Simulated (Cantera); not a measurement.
Input: 1 mol Fe₂O₃, 0.25 mol Cl₂, 0.29 mol N₂, 0.023 mol HCl.

Points: T (K) = 825, 900, 975, 1050, 1125, 1200, 1275, 1350, 1425, 1500, 1575; P (Pa) = 1000, 3200, 10000, 32000, 100000, 320000, 1e+06.

Cantera's Mixture.equilibrate('TP', solver="vcs", rtol=1e-11, max_steps=5000) on the NASA tables stopped like this:

```
*******************************************************************************
CanteraError thrown by VCS_SOLVE::solve_tp_inner:
vcs_solve_TP: ERROR on step change wt[9:FeCL3(L)]: -6.938893903907228e-18 < 0.0
*******************************************************************************
```

Task: What got this run through?

Result: Several could match; the one computed here: The failure is numerical, not chemical. The same input converged with solver="gibbs", rtol=1e-10, max_steps=50000, and the result passed a check of the equilibrium conditions:
```
    825       1000  Fe2O3(s)
    900       1000  Fe2O3(s)
    975       1000  Fe2O3(s)
   1050       1000  Fe2O3(s)
   1125       1000  Fe2O3(s)
   1200       1000  Fe2O3(s)
   1275       1000  Fe2O3(s)
   1350       1000  Fe2O3(s)
   1425       1000  Fe2O3(s)
   1500       1000  Fe3O4(s)
   1575       1000  Fe3O4(s)
    825       3200  Fe2O3(s)
    900       3200  Fe2O3(s)
    975       3200  Fe2O3(s)
   1050       3200  Fe2O3(s)
   1125       3200  Fe2O3(s)
   1200       3200  Fe2O3(s)
   1275       3200  Fe2O3(s)
   1350       3200  Fe2O3(s)
   1425       3200  Fe2O3(s)
   1500       3200  Fe2O3(s)
   1575       3200  Fe3O4(s)
    825      1e+04  Fe2O3(s)
    900      1e+04  Fe2O3(s)
    975      1e+04  Fe2O3(s)
   1050      1e+04  Fe2O3(s)
   1125      1e+04  Fe2O3(s)
   1200      1e+04  Fe2O3(s)
   1275      1e+04  Fe2O3(s)
   1350      1e+04  Fe2O3(s)
   1425      1e+04  Fe2O3(s)
   1500      1e+04  Fe2O3(s)
   1575      1e+04  Fe2O3(s) + Fe3O4(s)
    825    3.2e+04  Fe2O3(s)
    900    3.2e+04  Fe2O3(s)
    975    3.2e+04  Fe2O3(s)
   1050    3.2e+04  Fe2O3(s)
   1125    3.2e+04  Fe2O3(s)
   1200    3.2e+04  Fe2O3(s)
   1275    3.2e+04  Fe2O3(s)
   1350    3.2e+04  Fe2O3(s)
   1425    3.2e+04  Fe2O3(s)
   1500    3.2e+04  Fe2O3(s)
   1575    3.2e+04  Fe2O3(s)
    825      1e+05  Fe2O3(s)
    900      1e+05  Fe2O3(s)
    975      1e+05  Fe2O3(s)
   1050      1e+05  Fe2O3(s)
   1125      1e+05  Fe2O3(s)
   1200      1e+05  Fe2O3(s)
   1275      1e+05  Fe2O3(s)
   1350      1e+05  Fe2O3(s)
   1425      1e+05  Fe2O3(s)
   1500      1e+05  Fe2O3(s)
   1575      1e+05  Fe2O3(s)
    825    3.2e+05  Fe2O3(s)
    900    3.2e+05  Fe2O3(s)
    975    3.2e+05  Fe2O3(s)
   1050    3.2e+05  Fe2O3(s)
   1125    3.2e+05  Fe2O3(s)
   1200    3.2e+05  Fe2O3(s)
   1275    3.2e+05  Fe2O3(s)
   1350    3.2e+05  Fe2O3(s)
   1425    3.2e+05  Fe2O3(s)
   1500    3.2e+05  Fe2O3(s)
   1575    3.2e+05  Fe2O3(s)
    825      1e+06  Fe2O3(s)
    900      1e+06  Fe2O3(s)
    975      1e+06  Fe2O3(s)
   1050      1e+06  Fe2O3(s)
   1125      1e+06  Fe2O3(s)
   1200      1e+06  Fe2O3(s)
   1275      1e+06  Fe2O3(s)
   1350      1e+06  Fe2O3(s)
   1425      1e+06  Fe2O3(s)
   1500      1e+06  Fe2O3(s)
   1575      1e+06  Fe2O3(s)
```

The gas is ideal and each condensed phase is pure. Mutual solubility and eutectic melting of coexisting phases are not modelled. Condensed phases not in the tables: FeOCl.
